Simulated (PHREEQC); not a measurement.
PHREEQC input (Pitzer model, pitzer.dat):

```
SOLUTION 1
  temp 25
  units mol/kgw
  pH 7 charge
  B 0.0077
  S(6) 0.31
  Mg 0.31
  Cl 0.34
  K 0.34
END
USE solution 1
INCREMENTAL_REACTIONS false
REACTION 1
  H2O -1
  0 9.886 18.011 24.689 30.178 34.689 38.397 41.444
  43.949 46.007 47.699 49.089 50.232 51.172 51.944 52.578
  53.1 53.528 53.88 54.17 54.408 moles
EQUILIBRIUM_PHASES 1
  Arcanite 0 0
  Bischofite 0 0
  Brucite 0 0
  Carnallite 0 0
  Epsomite 0 0
  Hexahydrite 0 0
  Kainite 0 0
  Kieserite 0 0
  Leonite 0 0
  Misenite 0 0
  Schoenite 0 0
  Sylvite 0 0
  Boric_acid,s 0 0
  KB5O8:4H2O 0 0
  K2B4O7:4H2O 0 0
  MgCl2_4H2O 0 0
SELECTED_OUTPUT 1
  -reset false
  -pH true
  -pe true
  -ionic_strength true
  -water true
  -activities H2O
  -totals B Cl K Mg S
  -molalities H+ K+ Mg+2 Cl- SO4-2 B(OH)3 OH- HSO4- B(OH)4- B3O3(OH)4-
    B4O5(OH)4-2 MgB(OH)4+ MgOH+
  -equilibrium_phases Arcanite Bischofite Brucite Carnallite Epsomite Hexahydrite Kainite Kieserite Leonite Misenite
    Schoenite Sylvite Boric_acid,s KB5O8:4H2O K2B4O7:4H2O MgCl2_4H2O
PRINT
  -reset false
END
```

Selected output (columns that matter, 15 of 21 rows; water left (kg) added in front):

```
water left (kg)	pH	mu	B	Cl	K	Mg	S	m_H+	la_H2O	Kainite	Leonite	Schoenite	Sylvite	Boric_acid,s
1	5.6434	1.58	0.0077	0.34	0.34	0.31	0.31	3.5656e-06	-0.0074914	0	0	0	0	0
0.821894	5.5774	1.9224	0.0093686	0.41368	0.41368	0.37718	0.37718	4.0606e-06	-0.0091353	0	0	0	0	0
0.555203	5.4299	2.8458	0.013869	0.61239	0.61239	0.55835	0.55835	5.1443e-06	-0.01376	0	0	0	0	0
0.456313	5.3462	3.4625	0.016874	0.7451	0.7451	0.67936	0.67936	5.6619e-06	-0.017047	0	0	0	0	0
0.30824	5.1519	5.1258	0.024981	1.103	1.103	1.0057	1.0057	6.25e-06	-0.026915	0	0	0	0	0
0.253345	5.0383	6.2365	0.030393	1.342	1.342	1.2236	1.2236	6.0555e-06	-0.034433	0	0	0	0	0
0.16583	4.7325	7.4551	0.046433	2.0503	1.4581	1.5733	1.2772	7.4006e-06	-0.04988	0	0	0.0491	0	0
0.132285	4.5244	7.8466	0.058208	2.5702	1.3996	1.7581	1.1728	9.2813e-06	-0.060027	0	0	0.077429	0	0
0.104846	4.2688	8.4197	0.073441	3.2428	1.3429	2.0067	1.0568	1.1897e-05	-0.075061	0	0	0.099602	0	0
0.0640639	3.5318	10.489	0.12019	5.3072	1.2577	2.8142	0.78943	2.16e-05	-0.13537	0	0	0.12971	0	0
0.0535553	3.1724	11.667	0.14378	6.3486	1.2528	3.2405	0.6926	2.7698e-05	-0.1745	0	0.11458	0.021878	0	0
0.0311423	2.7221	12.779	0.24725	6.8493	0.99935	3.6762	0.75119	4.8895e-05	-0.20813	0.10443	0.09109	0	0.022272	0
0.0221164	2.5604	12.799	0.34816	6.8237	1.0178	3.671	0.76809	7.0439e-05	-0.20903	0.16461	0.064202	0	0.024476	0
0.00857094	2.5586	12.799	0.3494	6.8233	1.0181	3.6709	0.7683	7.0731e-05	-0.20904	0.25366	0.024878	0	0.027859	0.0047053
0.0035494	2.5586	12.799	0.3494	6.8233	1.0181	3.6709	0.7683	7.0731e-05	-0.20904	0.28667	0.010303	0	0.029113	0.0064598
```
